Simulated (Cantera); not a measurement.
A freely propagating, adiabatic, planar premixed flame of C₂H₄ : O₂ : N₂ = 1 : 2.31 : 8.68 (molar parts), unburnt at 448 K and 3680 Torr; mixture-averaged transport, grid criteria slope 0.08 and curve 0.16, no radiation.

Cantera simulation using GRI-Mech 3.0 (53 species, 325 reactions); the numbers are that mechanism's predictions, not measurements. GRI-Mech 3.0 was tuned for natural gas; its chemistry of ethylene as a main component is partial and can be far from experiment. Burning velocities carry a grid error of a few per cent, more on coarse grids.

Problem. How do the results move with these cheaper or finer settings: unity-Lewis-number transport; multicomponent transport; multicomponent+Soret transport; grid criteria slope 0.5, curve 1; grid criteria slope 0.25, curve 0.5; grid criteria slope 0.03, curve 0.06?

Solution. 
| setting | laminar burning velocity | thermal thickness | peak x(H₂O₂) | peak x(O) | grid points |
|---|---|---|---|---|---|
| as above | 125 cm/s | 0.0532 mm | 0.000319 | 0.00200 | 150 |
| unity-Lewis-number transport | 90.7 cm/s | 0.0618 mm | 0.000260 | 0.00240 | 144 |
| multicomponent transport | 125 cm/s | 0.0540 mm | 0.000321 | 0.00199 | 150 |
| multicomponent+Soret transport | 124 cm/s | 0.0537 mm | 0.000336 | 0.00206 | 150 |
| grid criteria slope 0.5, curve 1 | 131 cm/s | 0.0618 mm | 0.000402 | 0.00186 | 37 |
| grid criteria slope 0.25, curve 0.5 | 128 cm/s | 0.0557 mm | 0.000332 | 0.00201 | 66 |
| grid criteria slope 0.03, curve 0.06 | 125 cm/s | 0.0523 mm | 0.000311 | 0.00206 | 355 |
The base run took around 10 core-seconds (rough).
Unity Lewis numbers drop preferential diffusion, which matters most where H2 and H carry the flame; Soret adds thermal diffusion.
